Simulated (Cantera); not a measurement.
Premixed flame

A freely propagating, adiabatic, planar premixed flame of 8.96 % C₂H₄, 20.7 % O₂, 70.3 % N₂, equivalence ratio 1.3, unburnt at 425 K and 2.37 atm; mixture-averaged transport, grid criteria slope 0.08 and curve 0.16, no radiation.

Detailed kinetics in Cantera: GRI-Mech 3.0 (53 species, 325 reactions). GRI-Mech 3.0 was tuned for natural gas; its chemistry of ethylene as a main component is partial and can be far from experiment. Burning velocities carry a grid error of a few per cent, more on coarse grids.

| z (mm) | T (K) | u (m/s) | x C₂H₄ | x O₂ | x NO₂ | x CH₂O | x HO₂ | x H₂ |
|---|---|---|---|---|---|---|---|---|
| -0.276 | 425 | 1.54 | 0.0896 | 0.207 | <1e-8 | 1.17e-8 | 3.71e-8 | 0.000438 |
| -0.184 | 425 | 1.54 | 0.0895 | 0.207 | <1e-8 | 3.17e-7 | 6.92e-7 | 0.00160 |
| -0.138 | 427 | 1.55 | 0.0893 | 0.206 | <1e-8 | 2.23e-6 | 3.98e-6 | 0.00345 |
| -0.0920 | 442 | 1.62 | 0.0886 | 0.204 | 2.44e-8 | 3.83e-5 | 4.65e-5 | 0.00841 |
| -0.0460 | 725 | 2.71 | 0.0776 | 0.180 | 3.21e-7 | 0.00119 | 0.000798 | 0.0206 |
| -0.0230 | 1194 | 4.57 | 0.0523 | 0.137 | 1.69e-7 | 0.00252 | 0.00112 | 0.0285 |
| 0 | 1663 | 6.51 | 0.0209 | 0.0863 | 4.29e-8 | 0.00140 | 0.000530 | 0.0347 |
| 0.0230 | 1975 | 7.85 | 0.00400 | 0.0484 | 1.05e-8 | 0.000448 | 0.000108 | 0.0353 |
| 0.0460 | 2133 | 8.50 | 0.000370 | 0.0266 | <1e-8 | 0.000151 | 2.37e-5 | 0.0325 |
| 0.0920 | 2218 | 8.81 | 8.81e-7 | 0.0108 | <1e-8 | 6.07e-6 | 5.54e-6 | 0.0291 |
| 0.184 | 2267 | 8.94 | <1e-8 | 0.00578 | <1e-8 | <1e-8 | 3.18e-6 | 0.0299 |
| 0.368 | 2322 | 9.11 | <1e-8 | 0.00414 | <1e-8 | <1e-8 | 2.25e-6 | 0.0301 |
| 0.736 | 2382 | 9.31 | <1e-8 | 0.00276 | 1.03e-8 | <1e-8 | 1.46e-6 | 0.0293 |
x: mole fraction of selected species; z is measured from the peak of heat release.

```yaml
laminar_burning_velocity: 154 cm/s
thermal_thickness: 0.0920 mm
peak x(CH₂O): 0.00252
peak x(HO₂): 0.00113
peak x(H₂): 0.0358
grid_points: 153
```
